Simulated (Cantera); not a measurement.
An isothermal, constant-pressure homogeneous reactor starts with C2H4 : O2 : N2 = 0.024 : 0.0074 : 1 (molar parts), equivalence ratio 9.7, at 1475 K and 3.16 atm.

Model: GRI-Mech 3.0 (53 species, 325 reactions), integrated in Cantera. GRI-Mech 3.0 was tuned for natural gas; its chemistry of ethylene as a main component is partial and can be far from experiment. GRI-Mech 3.0 stops at C3 and has no aromatics, soot or wall deposition, so with more carbon than oxygen in the feed, carbon stays in small species such as C2H2 where larger ones or solid carbon would form.

Q: Predict: x(C2H4) at 5.00 s; x(H2) at 5.00 s; x(CO2) at 5.00 s; x(C2H6) at 5.00 s.

A: 
```json
{
  "x(C2H4) at 5.00 s": "0.000408 (gas-phase equilibrium 9.13e-5)",
  "x(H2) at 5.00 s": "0.0222 (gas-phase equilibrium 0.0281)",
  "x(CO2) at 5.00 s": "0.000488 (gas-phase equilibrium 4.19e-9)",
  "x(C2H6) at 5.00 s": "5.17e-7 (gas-phase equilibrium 8.61e-8)"
}
```
